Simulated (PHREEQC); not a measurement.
PHREEQC input (ion-association model, phreeqc.dat):

```
SOLUTION 1
  temp 25
  units mmol/kgw
  pH 7 charge
  B 32
END
```

Output (species under 1e-12 mol/kgw left out):

```
Initial solution 1.

-----------------------------Solution composition------------------------------

	Elements           Molality       Moles

	B                 3.200e-02   3.200e-02

----------------------------Description of solution----------------------------

                                       pH  =   5.367      Charge balance
                                       pe  =   4.000
    Specific Conductance (µS/cm,  25°C)  = 1
                        Density (g/cm³)  =   0.99777
                               Volume (L)  =   1.00422
                        Activity of water  =   0.999
                 Ionic strength (mol/kgw)  =   4.302e-06
                       Mass of water (kg)  =   1.000e+00
                 Total alkalinity (eq/kg)  =  -5.766e-19
                       Temperature (°C)  =  25.00
                  Electrical balance (eq)  =   5.766e-19
 Percent error, 100*(Cat-|An|)/(Cat+|An|)  =   0.00
                               Iterations  =   7
                                  Total H  = 1.111084e+02
                                  Total O  = 5.560222e+01

----------------------------Distribution of species----------------------------

                                               Log       Log       Log    mole V
   Species          Molality    Activity  Molality  Activity     Gamma  cm³/mol

   H+              4.302e-06   4.292e-06    -5.366    -5.367    -0.001      0.00
   OH-             2.363e-09   2.357e-09    -8.627    -8.628    -0.001     -4.14
   H2O             5.551e+01   9.995e-01     1.744    -0.000     0.000     18.07
B             3.200e-02
   H3BO3           3.200e-02   3.200e-02    -1.495    -1.495     0.000     39.23
   H2BO3-          4.300e-06   4.290e-06    -5.367    -5.368    -0.001     (0)

------------------------------Saturation indices-------------------------------

  Phase               SI** log IAP   log K(298 K,   1 atm)

  H2(g)           -18.78    -21.88   -3.10  H2
  H2O(g)           -1.50     -0.00    1.50  H2O
  O2(g)           -45.72    -48.61   -2.89  O2

**For a gas, SI = log10(fugacity). Fugacity = pressure * phi / 1 atm.
  For ideal gases, phi = 1.
```

This is a speciation only: nothing precipitates in the calculation. Complexes and solids missing from the database can't appear. Rows of some solids may be left out of the saturation table. The pe isn't typed and stays at its default of 4, so the indices of metals, sulfur and redox gases mean little. The printed conductance leaves out ions that have no diffusion coefficient in the database.
